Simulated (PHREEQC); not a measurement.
PHREEQC input (ion-association model, phreeqc.dat):

```
SOLUTION 1
  temp 65
  units mmol/kgw
  pH 7 charge
  Cl 20.15
  Li 0.15
  S(6) 0.213
  Fe(3) 0.142
END
```

Output:

```
Initial solution 1.

-----------------------------Solution composition------------------------------

	Elements           Molality       Moles

	Cl                2.015e-02   2.015e-02
	Fe(3)             1.420e-04   1.420e-04
	Li                1.500e-04   1.500e-04
	S(6)              2.130e-04   2.130e-04

----------------------------Description of solution----------------------------

                                       pH  =   1.756      Charge balance
                                       pe  =   4.000
    Specific Conductance (µS/cm,  65°C)  = 15777
                        Density (g/cm³)  =   0.98094
                               Volume (L)  =   1.02021
                        Activity of water  =   0.999
                 Ionic strength (mol/kgw)  =   2.062e-02
                       Mass of water (kg)  =   1.000e+00
                 Total alkalinity (eq/kg)  =  -2.028e-02
                       Temperature (°C)  =  65.00
                  Electrical balance (eq)  =   3.389e-13
 Percent error, 100*(Cat-|An|)/(Cat+|An|)  =   0.00
                               Iterations  =  13
                                  Total H  = 1.110326e+02
                                  Total O  = 5.550713e+01

----------------------------Distribution of species----------------------------

                                               Log       Log       Log    mole V
   Species          Molality    Activity  Molality  Activity     Gamma  cm³/mol

   H+              1.991e-02   1.753e-02    -1.701    -1.756    -0.055      0.00
   OH-             8.374e-12   7.163e-12   -11.077   -11.145    -0.068     -3.91
   H2O             5.551e+01   9.993e-01     1.744    -0.000     0.000     18.37
Cl            2.015e-02
   Cl-             2.012e-02   1.724e-02    -1.696    -1.764    -0.067     18.07
   FeCl+2          3.267e-05   1.814e-05    -4.486    -4.741    -0.255     (0)
   FeCl2+          5.290e-07   4.566e-07    -6.277    -6.340    -0.064     (0)
   FeCl3           7.833e-10   7.870e-10    -9.106    -9.104     0.002     (0)
Fe(3)         1.420e-04
   FeOH+2          6.022e-05   3.344e-05    -4.220    -4.476    -0.255     (0)
   Fe+3            3.583e-05   1.139e-05    -4.446    -4.943    -0.498     (0)
   FeCl+2          3.267e-05   1.814e-05    -4.486    -4.741    -0.255     (0)
   FeSO4+          8.976e-06   7.749e-06    -5.047    -5.111    -0.064     (0)
   Fe(OH)2+        2.779e-06   2.405e-06    -5.556    -5.619    -0.063     (0)
   FeHSO4+2        8.239e-07   4.491e-07    -6.084    -6.348    -0.264     (0)
   FeCl2+          5.290e-07   4.566e-07    -6.277    -6.340    -0.064     (0)
   Fe2(OH)2+4      7.939e-08   7.008e-09    -7.100    -8.154    -1.054     (0)
   Fe(SO4)2-       6.434e-09   5.528e-09    -8.192    -8.257    -0.066     (0)
   FeCl3           7.833e-10   7.870e-10    -9.106    -9.104     0.002     (0)
   Fe(OH)3         8.174e-11   8.213e-11   -10.088   -10.085     0.002     (0)
   Fe3(OH)4+5      6.033e-12   1.359e-13   -11.219   -12.867    -1.647     (0)
   Fe(OH)4-        2.036e-17   1.762e-17   -16.691   -16.754    -0.063     (0)
H(0)          3.049e-15
   H2              1.524e-15   1.532e-15   -14.817   -14.815     0.002     28.58
Li            1.500e-04
   Li+             1.500e-04   1.302e-04    -3.824    -3.885    -0.061     -2.16
   LiSO4-          1.870e-08   1.615e-08    -7.728    -7.792    -0.064     (0)
O(0)          0.000e+00
   O2              0.000e+00   0.000e+00   -51.371   -51.369     0.002     32.59
S(6)          2.130e-04
   HSO4-           1.519e-04   1.305e-04    -3.818    -3.884    -0.066     41.54
   SO4-2           5.127e-05   2.841e-05    -4.290    -4.546    -0.256     16.46
   FeSO4+          8.976e-06   7.749e-06    -5.047    -5.111    -0.064     (0)
   FeHSO4+2        8.239e-07   4.491e-07    -6.084    -6.348    -0.264     (0)
   LiSO4-          1.870e-08   1.615e-08    -7.728    -7.792    -0.064     (0)
   Fe(SO4)2-       6.434e-09   5.528e-09    -8.192    -8.257    -0.066     (0)

------------------------------Saturation indices-------------------------------

  Phase               SI** log IAP   log K(338 K,   1 atm)

  Fe(OH)3(a)       -4.57      0.32    4.89  Fe(OH)3
  Goethite          2.58      0.32   -2.26  FeOOH
  H2(g)           -11.68    -14.81   -3.14  H2
  H2O(g)           -0.61     -0.00    0.61  H2O
  Hematite          7.33      0.65   -6.68  Fe2O3
  O2(g)           -48.29    -51.37   -3.08  O2

**For a gas, SI = log10(fugacity). Fugacity = pressure * phi / 1 atm.
  For ideal gases, phi = 1.
```

No solid was allowed to form. Saturation is exceeded, for instance for Hematite (slow to form), Goethite (slow to form); the values hold only as long as no solid forms. Constants without temperature data keep their 25 °C values here. Rows of some solids may be left out of the saturation table. The pe isn't typed and stays at its default of 4, so the indices of metals, sulfur and redox gases mean little. Solids whose constants lack an enthalpy keep their 25 °C log K in the table.
